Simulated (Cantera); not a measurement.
A closed system holds: 1 mol Fe, 8.7 mol NH3, 83 mol CO, at 1725 K and 2.78 Torr.

Method: chemical equilibrium by Gibbs-energy minimisation in Cantera with the NASA 1993 tables (ideal gas, pure condensed phases). Candidate condensed phases: C, C6H6, C7H8, C8H18, Fe, Fe(CO)5, FeO, Fe(OH)2, Fe(OH)3, Fe2O3, Fe3O4, H2O; 140 gas species. The numbers say what is thermodynamically allowed, not how fast it happens.

Base state: CO 0.824, H2 0.129, N2 0.0432, Fe 0.00255, H 0.00110, HCN 1.19e-5 (mole fractions); condensed: Fe(δ).

### Question
What changes in the equilibrium state with this change: NH3 from 8.7 to 0.27 mol?

### Answer
| species | before | after |
|---|---|---|
| CO | 0.824 | 0.991 |
| H2 | 0.129 | 0.00473 |
| Fe | 0.00255 | 0.00255 |
| N2 | 0.0432 | 0.00161 |
| HCN | 1.19e-5 | 2.21e-6 |
| H | 0.00110 | 0.000210 |
| Fe(δ), mol | 0.744 | 0.787 |

### Question
What changes in the equilibrium state with this change: temperature from 1725 K to 800 K?

### Answer
| species | before | after |
|---|---|---|
| CO | 0.824 | 0.646 |
| CO2 | 7.92e-6 | 0.153 |
| H2 | 0.129 | 0.143 |
| N2 | 0.0432 | 0.0503 |
| Fe | 0.00255 | <1e-9 |
| H | 0.00110 | <1e-9 |
| CH4 | 2.33e-9 | 0.000101 |
| H2O | 4.36e-6 | 0.00798 |
| HCN | 1.19e-5 | 7.94e-9 |
| Fe(δ), mol | 0.744 | 0 |
| C(graphite), mol | 0 | 13.9 |
| Fe(α), mol | 0 | 1.00 |
Condensed phases not in the tables: cementite and carbon dissolved in iron.
